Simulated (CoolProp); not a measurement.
The fluid at 298.15 K and 2.69 MPa is throttled through a valve to 0.206 MPa with no heat exchange. The same conditions are run with several fluids, on thermodynamics alone (safety and materials aside).

Model: reference Helmholtz-energy equation of state of each fluid (CH3F (R41): Lemmon 2006; ethylene: Smukala 2000; nitrogen: Span 2000; oxygen: Schmidt 1985; CHF3 (R23): Penoncello 2003), in CoolProp.

**Question.** Rank CH3F (R41), ethylene, nitrogen, oxygen, CHF3 (R23) by temperature change (K), highest first.

**Answer.** nitrogen (-5.2), oxygen (-6.6), ethylene (-30.1), CHF3 (R23) (-40.3), CH3F (R41) (-56.2)

| fluid | final density (kg/m³) |
|---|---|
| CH3F (R41) | 3.61 |
| ethylene | 2.64 |
| nitrogen | 2.37 |
| oxygen | 2.72 |
| CHF3 (R23) | 6.91 |
